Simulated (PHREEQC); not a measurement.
2.1 g of hydrous ferric oxide (600 m²/g; 0.2 weak and 0.005 strong sites per Fe, Dzombak-Morel constants, diffuse double layer) in 1 kg of water with 0.05 mol/kgw of an inert sodium salt and 0.0036 mol/kgw CdCl2, 8.8e-05 mol/kgw NaF and 0.00038 mol/kgw H3BO3, at 25 °C; the pH is set by adding NaOH or the inert anion's acid. Oxygen alone is held at its pressure in air (log pO2 = -0.68). No CO2 enters from the air. No solid was allowed to form.

Base run: PHREEQC, ion-association model, wateq4f.dat. Each further column changes one thing. The table gives F sorbed (%).

```tsv
pH	base	no electrostatic term (-no_edl)	background salt from 0.05 to 0.005 mol/kgw	oxide from 2.1 to 10 g/kgw
4	97.4	7.7	99.1	99.4
5.12	94.5	8.5	97.3	98.8
5.88	87.0	8.4	92.2	97.1
7	64.6	4.8	72.9	87.3
8.12	25.7	3.3	30.4	46.6
8.88	6.6	2.0	7.9	15.8
10	0.6	0.3	0.7	2.0
```

In at least one series the solution becomes supersaturated in solids that the run did not let form, among them Cd(OH)2, CdOHCl. Real BF4- forms and hydrolyses slowly; the run takes it at equilibrium.
